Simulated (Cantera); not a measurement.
Input: 1 mol Si, 1.5 mol H2O, a varied amount of N2, equilibrated at 3.70 Pa.

Equilibrium computed with Cantera from the NASA thermochemical tables; the gas is ideal and each condensed phase is pure. Candidate condensed phases: H2O, Si, SiO2, Si2N2O, Si3N4; 35 gas species. The tables hold silica as quartz up to 1696 K and as liquid above; real silica turns to tridymite and cristobalite and melts near 1996 K. Equilibrium is a limit: real reactors are often held back by kinetics, nucleation or transport.

Stable condensed phases, one row left out:

```
T in K \ n(N2) in mol
         1.4   2 2.9 4.2   6 8.7  13  18
   1925    A   A   A   A   A   A   A   A
   1875    A   A   A   A   A   A   A   A
   1775    B   B   B   B   B   B   A   A
   1725    B   B   B   B   B   B   B   B
   1675    B   B   B   B   B   B   B   B
   1625    B   B   B   B   B   B   B   B
   1575    B   B   B   B   B   B   B   B
   1525    B   B   B   B   B   B   B   B
```

A: gas only; B: SiO2.

### Question
Give the row for 1825 K.

### Answer
1.4: SiO2; 2: SiO2; 2.9: SiO2; 4.2: gas only; 6: gas only; 8.7: gas only; 13: gas only; 18: gas only.
